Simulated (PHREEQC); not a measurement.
Part of a PHREEQC output (ion-association model, phreeqc.dat) (species under 1e-09 mol/kgw left out):

```
Initial solution 1.

-----------------------------Solution composition------------------------------

	Elements           Molality       Moles

	C(4)              1.200e-02   1.200e-02
	K                 1.152e-04   1.152e-04
	Na                1.200e-02   1.200e-02
	P                 5.760e-05   5.760e-05

----------------------------Description of solution----------------------------

                                       pH  =   7.913      Charge balance
                                       pe  =   4.000
    Specific Conductance (µS/cm,  82°C)  = 2674
                        Density (g/cm³)  =   0.97122
                               Volume (L)  =   1.03067
                        Activity of water  =   1.000
                 Ionic strength (mol/kgw)  =   1.207e-02
                       Mass of water (kg)  =   1.000e+00
                 Total alkalinity (eq/kg)  =   1.206e-02
                       Total CO2 (mol/kg)  =   1.200e-02
                       Temperature (°C)  =  82.00
                  Electrical balance (eq)  =  -1.232e-16
 Percent error, 100*(Cat-|An|)/(Cat+|An|)  =  -0.00
                               Iterations  =   7
                                  Total H  = 1.110240e+02
                                  Total O  = 5.554220e+01

----------------------------Distribution of species----------------------------

                                               Log       Log       Log    mole V
   Species          Molality    Activity  Molality  Activity     Gamma  cm³/mol

   OH-             2.618e-05   2.302e-05    -4.582    -4.638    -0.056     -4.62
   H+              1.363e-08   1.222e-08    -7.866    -7.913    -0.047      0.00
   H2O             5.551e+01   9.996e-01     1.744    -0.000     0.000     18.56
C(4)          1.200e-02
   HCO3-           1.143e-02   1.013e-02    -1.942    -1.995    -0.053     25.59
   CO2             2.736e-04   2.743e-04    -3.563    -3.562     0.001     37.54
   NaCO3-          1.524e-04   1.343e-04    -3.817    -3.872    -0.055     -0.97
   CO3-2           1.004e-04   6.191e-05    -3.998    -4.208    -0.210     -9.10
   NaHCO3          4.517e-05   4.529e-05    -4.345    -4.344     0.001      1.80
   (CO2)2          5.381e-09   5.396e-09    -8.269    -8.268     0.001     75.07
K             1.152e-04
   K+              1.152e-04   1.013e-04    -3.939    -3.994    -0.056     10.05
   KHPO4-          7.038e-09   6.237e-09    -8.153    -8.205    -0.053     35.35
Na            1.200e-02
   Na+             1.180e-02   1.043e-02    -1.928    -1.982    -0.054      0.22
   NaCO3-          1.524e-04   1.343e-04    -3.817    -3.872    -0.055     -0.97
   NaHCO3          4.517e-05   4.529e-05    -4.345    -4.344     0.001      1.80
   NaHPO4-         7.242e-07   6.417e-07    -6.140    -6.193    -0.053     33.37
P             5.760e-05
   HPO4-2          5.150e-05   3.156e-05    -4.288    -4.501    -0.213      2.98
   H2PO4-          5.362e-06   4.752e-06    -5.271    -5.323    -0.053     31.37
   NaHPO4-         7.242e-07   6.417e-07    -6.140    -6.193    -0.053     33.37
   PO4-3           9.444e-09   3.029e-09    -8.025    -8.519    -0.494    -30.31
   KHPO4-          7.038e-09   6.237e-09    -8.153    -8.205    -0.053     35.35

------------------------------Saturation indices-------------------------------

  Phase               SI** log IAP   log K(355 K,   1 atm)

  CO2(g)           -1.65     -3.56   -1.91  CO2
  H2(g)           -24.06    -27.18   -3.13  H2
  H2O(g)           -0.30     -0.00    0.30  H2O
  O2(g)           -19.46    -22.57   -3.11  O2

**For a gas, SI = log10(fugacity). Fugacity = pressure * phi / 1 atm.
  For ideal gases, phi = 1.
```

### Question
What share of the Na does its main species hold, and what mean charge does dissolved Na carry?

### Answer
Na+ holds 98 % of the Na; over all its species the charge per Na is 0.97.

No solid was allowed to form. At this temperature some constants are extrapolated from 25 °C, and those without enthalpy data are left unchanged. Rows of some solids may be left out of the saturation table. The pe isn't typed and stays at its default of 4, so the indices of metals, sulfur and redox gases mean little. Solids whose constants lack an enthalpy keep their 25 °C log K in the table.
